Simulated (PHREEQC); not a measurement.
Part of a PHREEQC output (ion-association model, wateq4f.dat) (species under 1e-09 mol/kgw left out):

```
Initial solution 1.

-----------------------------Solution composition------------------------------

	Elements           Molality       Moles

	Al                3.100e-05   3.100e-05
	C(4)              6.200e-04   6.200e-04
	K                 1.240e-03   1.240e-03
	Na                3.100e-05   3.100e-05
	Tma               7.000e-03   7.000e-03

----------------------------Description of solution----------------------------

                                       pH  =  11.971      Charge balance
                                       pe  =   4.000
                        Activity of water  =   1.000
                 Ionic strength (mol/kgw)  =   8.879e-03
                       Mass of water (kg)  =   1.000e+00
                 Total alkalinity (eq/kg)  =   8.364e-03
                       Total CO2 (mol/kg)  =   6.200e-04
                       Temperature (°C)  =  20.00
                  Electrical balance (eq)  =  -3.193e-12
 Percent error, 100*(Cat-|An|)/(Cat+|An|)  =  -0.00
                               Iterations  =  12
                                  Total H  = 1.110196e+02
                                  Total O  = 5.551521e+01

----------------------------Distribution of species----------------------------

                                               Log       Log       Log    mole V
   Species          Molality    Activity  Molality  Activity     Gamma  cm³/mol

   OH-             7.012e-03   6.351e-03    -2.154    -2.197    -0.043     (0)
   H2O             5.551e+01   9.997e-01     1.744    -0.000     0.000     18.05
Al            3.100e-05
   Al(OH)4-        3.100e-05   2.815e-05    -4.509    -4.550    -0.042     (0)
C(4)          6.200e-04
   CO3-2           6.082e-04   4.175e-04    -3.216    -3.379    -0.163     (0)
   HCO3-           1.164e-05   1.060e-05    -4.934    -4.975    -0.041     (0)
   NaCO3-          1.850e-07   1.684e-07    -6.733    -6.774    -0.041     (0)
K             1.240e-03
   K+              1.240e-03   1.123e-03    -2.907    -2.949    -0.043     (0)
Na            3.100e-05
   Na+             3.081e-05   2.799e-05    -4.511    -4.553    -0.042     (0)
   NaCO3-          1.850e-07   1.684e-07    -6.733    -6.774    -0.041     (0)
Tma           7.000e-03
   Tma+            7.000e-03   6.349e-03    -2.155    -2.197    -0.042     (0)

------------------------------Saturation indices-------------------------------

  Phase               SI** log IAP   log K(293 K,   1 atm)

  Al(OH)3(a)       -4.46      6.67   11.13  Al(OH)3
  Boehmite         -2.26      6.67    8.94  AlOOH
  CO2(g)           -9.16    -10.56   -1.41  CO2
  Diaspore         -0.51      6.67    7.19  AlOOH
  Gibbsite         -1.72      6.67    8.40  Al(OH)3
  H2(g)           -31.94    -35.07   -3.13  H2
  H2O(g)           -1.64     -0.00    1.64  H2O
  Nahcolite        -8.93     -9.53   -0.59  NaHCO3
  Natron          -10.98    -12.49   -1.51  Na2CO3:10H2O
  O2(g)           -21.03    -23.88   -2.85  O2
  Thermonatrite   -12.65    -12.49    0.16  Na2CO3:H2O
  Trona           -21.44    -22.01   -0.57  NaHCO3:Na2CO3:2H2O

**For a gas, SI = log10(fugacity). Fugacity = pressure * phi / 1 atm.
  For ideal gases, phi = 1.
```

Q: What share of the C does its main species hold, and what mean charge does dissolved C carry?

A: CO3-2 holds 98 % of the C; over all its species the charge per C is -1.98.

This is a speciation only: nothing precipitates in the calculation. (CH3)4N+ isn't in the database: it is added as a free cation with an ion size of 4 Å. Rows of some solids may be left out of the saturation table. The pe isn't typed and stays at its default of 4, so the indices of metals, sulfur and redox gases mean little.
